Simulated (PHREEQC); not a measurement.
Part of a PHREEQC output (ion-association model, phreeqc.dat) (species under 1e-09 mol/kgw left out):

```
Initial solution 1.

-----------------------------Solution composition------------------------------

	Elements           Molality       Moles

	K                 9.100e-02   9.100e-02
	P                 9.100e-02   9.100e-02
	S(6)              2.000e-03   2.000e-03
	Si                1.300e-03   1.300e-03

----------------------------Description of solution----------------------------

                                       pH  =   3.446      Charge balance
                                       pe  =   4.000
    Specific Conductance (µS/cm,  25°C)  = 8235
                        Density (g/cm³)  =   1.00565
                               Volume (L)  =   1.00701
                        Activity of water  =   0.997
                 Ionic strength (mol/kgw)  =   9.268e-02
                       Mass of water (kg)  =   1.000e+00
                 Total alkalinity (eq/kg)  =  -4.000e-03
                       Temperature (°C)  =  25.00
                  Electrical balance (eq)  =   1.282e-13
 Percent error, 100*(Cat-|An|)/(Cat+|An|)  =   0.00
                               Iterations  =  10
                                  Total H  = 1.112036e+02
                                  Total O  = 5.588342e+01

----------------------------Distribution of species----------------------------

                                               Log       Log       Log    mole V
   Species          Molality    Activity  Molality  Activity     Gamma  cm³/mol

   H+              4.320e-04   3.579e-04    -3.364    -3.446    -0.082      0.00
   H2O             5.551e+01   9.968e-01     1.744    -0.001     0.000     18.07
K             9.100e-02
   K+              9.062e-02   6.976e-02    -1.043    -1.156    -0.114      9.23
   KSO4-           3.771e-04   2.989e-04    -3.424    -3.524    -0.101     34.36
   KHPO4-          2.062e-06   1.635e-06    -5.686    -5.787    -0.101     38.47
P             9.100e-02
   H2PO4-          8.739e-02   6.929e-02    -1.059    -1.159    -0.101     33.57
   H3PO4           3.574e-03   3.651e-03    -2.447    -2.438     0.009     47.41
   HPO4-2          3.118e-05   1.202e-05    -4.506    -4.920    -0.414      7.74
   KHPO4-          2.062e-06   1.635e-06    -5.686    -5.787    -0.101     38.47
S(6)          2.000e-03
   SO4-2           1.596e-03   6.099e-04    -2.797    -3.215    -0.418     15.54
   KSO4-           3.771e-04   2.989e-04    -3.424    -3.524    -0.101     34.36
   HSO4-           2.702e-05   2.122e-05    -4.568    -4.673    -0.105     40.53
Si            1.300e-03
   H4SiO4          1.300e-03   1.328e-03    -2.886    -2.877     0.009     52.08

------------------------------Saturation indices-------------------------------

  Phase               SI** log IAP   log K(298 K,   1 atm)

  Chalcedony        0.68     -2.87   -3.55  SiO2
  H2(g)           -14.94    -18.04   -3.10  H2
  H2O(g)           -1.50     -0.00    1.50  H2O
  O2(g)           -53.41    -56.30   -2.89  O2
  Quartz            1.11     -2.87   -3.98  SiO2
  SiO2(a)          -0.16     -2.87   -2.71  SiO2

**For a gas, SI = log10(fugacity). Fugacity = pressure * phi / 1 atm.
  For ideal gases, phi = 1.
```

Q: What share of the P does its main species hold, and what mean charge does dissolved P carry?

A: H2PO4- holds 96 % of the P; over all its species the charge per P is -0.96.

No solid was allowed to form. The solution is supersaturated, for example in Quartz (slow to form), Chalcedony (slow to form), so a real one may precipitate; this is no full list. Species that the database lacks are ignored. Rows of some solids may be left out of the saturation table. The pe isn't typed and stays at its default of 4, so the indices of metals, sulfur and redox gases mean little.
